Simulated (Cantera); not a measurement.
Source: NASA polynomial tables (part measured, part estimated), evaluated in Cantera. Values are per mole of reaction as written; species without (g) are pure solids or liquids, kept so even where they would boil at 1 bar.

6 Mg(g) + 2 SF6(g) → 6 MgF2 + S2(g)

```csv
T (K),ΔH° (kJ),ΔS° (J/K),ΔG° (kJ),log10 K
1775,-4546.0,-496.0,-3665.6,107.87
1825,?,?,?,?
1875,-4528.6,-486.5,-3616.5,100.75
1925,-4519.9,-481.9,-3592.3,97.47
1975,-4511.3,-477.5,-3568.3,94.37
2025,-4502.6,-473.1,-3544.5,91.43
2075,?,?,?,?
2125,-4485.3,-464.8,-3497.6,85.97
2175,-4476.7,-460.8,-3474.5,83.44
2225,-4468.0,-456.8,-3451.6,81.03
```

Question: Fill in the missing entries.

Answer: 
- 1825, ΔH° (kJ): -4537.3
- 1825, ΔS° (J/K): -491.2
- 1825, ΔG° (kJ): -3640.9
- 1825, log10 K: 104.21
- 2075, ΔH° (kJ): -4494.0
- 2075, ΔS° (J/K): -468.9
- 2075, ΔG° (kJ): -3521.0
- 2075, log10 K: 88.63
